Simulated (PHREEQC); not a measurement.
Part of a PHREEQC output (ion-association model, phreeqc.dat) (species under 1e-09 mol/kgw left out):

```
Initial solution 1.

-----------------------------Solution composition------------------------------

	Elements           Molality       Moles

	B                 1.500e-03   1.500e-03
	C(4)              1.600e-01   1.600e-01
	K                 3.200e-01   3.200e-01

----------------------------Description of solution----------------------------

                                       pH  =  11.446      Charge balance
                                       pe  =   4.000
    Specific Conductance (µS/cm,  20°C)  = 25720
                        Density (g/cm³)  =   1.01774
                               Volume (L)  =   1.00444
                        Activity of water  =   0.992
                 Ionic strength (mol/kgw)  =   4.755e-01
                       Mass of water (kg)  =   1.000e+00
                 Total alkalinity (eq/kg)  =   3.200e-01
                       Total CO2 (mol/kg)  =   1.600e-01
                       Temperature (°C)  =  20.00
                  Electrical balance (eq)  =   4.183e-14
 Percent error, 100*(Cat-|An|)/(Cat+|An|)  =   0.00
                               Iterations  =   9
                                  Total H  = 1.110229e+02
                                  Total O  = 5.599369e+01

----------------------------Distribution of species----------------------------

                                               Log       Log       Log    mole V
   Species          Molality    Activity  Molality  Activity     Gamma  cm³/mol

   OH-             2.971e-03   1.898e-03    -2.527    -2.722    -0.195     -3.22
   H2O             5.551e+01   9.918e-01     1.744    -0.004     0.000     18.05
B             1.500e-03
   H2BO3-          1.493e-03   1.096e-03    -2.826    -2.960    -0.134     (0)
   H3BO3           6.703e-06   7.478e-06    -5.174    -5.126     0.048     38.83
C(4)          1.600e-01
   CO3-2           1.555e-01   3.660e-02    -0.808    -1.436    -0.628     -3.00
   HCO3-           4.465e-03   3.110e-03    -2.350    -2.507    -0.157     26.03
   CO2             2.422e-08   2.703e-08    -7.616    -7.568     0.048     34.19
K             3.200e-01
   K+              3.200e-01   2.078e-01    -0.495    -0.682    -0.188      9.37

------------------------------Saturation indices-------------------------------

  Phase               SI** log IAP   log K(293 K,   1 atm)

  CO2(g)           -6.16     -7.57   -1.41  CO2
  H2(g)           -30.93    -34.02   -3.09  H2
  H2O(g)           -1.64     -0.00    1.63  H2O
  O2(g)           -23.13    -25.99   -2.85  O2

**For a gas, SI = log10(fugacity). Fugacity = pressure * phi / 1 atm.
  For ideal gases, phi = 1.
```

What share of the C does its main species hold, and what mean charge does dissolved C carry?

CO3-2 holds 97 % of the C; over all its species the charge per C is -1.97.

Precipitation was switched off in this run. Complexes and solids missing from the database can't appear. Rows of some solids may be left out of the saturation table. The pe isn't typed and stays at its default of 4, so the indices of metals, sulfur and redox gases mean little.
